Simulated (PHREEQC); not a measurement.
Part of a PHREEQC output (ion-association model, phreeqc.dat) (species under 1e-09 mol/kgw left out):

```
Initial solution 1.

-----------------------------Solution composition------------------------------

	Elements           Molality       Moles

	Cl                2.200e-04   2.200e-04
	F                 3.100e-02   3.100e-02
	K                 1.622e-02   1.622e-02

----------------------------Description of solution----------------------------

                                       pH  =   3.203      Charge balance
                                       pe  =   4.000
    Specific Conductance (µS/cm,  27°C)  = 2224
                        Density (g/cm³)  =   0.99743
                               Volume (L)  =   1.00382
                        Activity of water  =   0.999
                 Ionic strength (mol/kgw)  =   1.692e-02
                       Mass of water (kg)  =   1.000e+00
                 Total alkalinity (eq/kg)  =  -1.500e-02
                       Temperature (°C)  =  27.00
                  Electrical balance (eq)  =  -3.652e-13
 Percent error, 100*(Cat-|An|)/(Cat+|An|)  =  -0.00
                               Iterations  =   7
                                  Total H  = 1.110274e+02
                                  Total O  = 5.550622e+01

----------------------------Distribution of species----------------------------

                                               Log       Log       Log    mole V
   Species          Molality    Activity  Molality  Activity     Gamma  cm³/mol

   H+              6.995e-04   6.262e-04    -3.155    -3.203    -0.048      0.00
   H2O             5.551e+01   9.992e-01     1.744    -0.000     0.000     18.08
Cl            2.200e-04
   Cl-             2.200e-04   1.928e-04    -3.658    -3.715    -0.057     18.22
F             3.100e-02
   F-              1.587e-02   1.389e-02    -1.800    -1.857    -0.058     -1.20
   HF              1.347e-02   1.352e-02    -1.871    -1.869     0.002     12.59
   HF2-            8.325e-04   7.313e-04    -3.080    -3.136    -0.056     22.24
K             1.622e-02
   K+              1.622e-02   1.420e-02    -1.790    -1.848    -0.058      9.16

------------------------------Saturation indices-------------------------------

  Phase               SI** log IAP   log K(300 K,   1 atm)

  H2(g)           -14.46    -17.57   -3.11  H2
  H2O(g)           -1.45     -0.00    1.45  H2O
  O2(g)           -53.70    -56.61   -2.91  O2
  Sylvite          -6.47     -5.56    0.91  KCl

**For a gas, SI = log10(fugacity). Fugacity = pressure * phi / 1 atm.
  For ideal gases, phi = 1.
```

What share of the F does its main species hold, and what mean charge does dissolved F carry?

F- holds 51 % of the F; over all its species the charge per F is -0.54.

No solid was allowed to form. Rows of some solids may be left out of the saturation table. The pe isn't typed and stays at its default of 4, so the indices of metals, sulfur and redox gases mean little. The printed conductance leaves out ions that have no diffusion coefficient in the database.
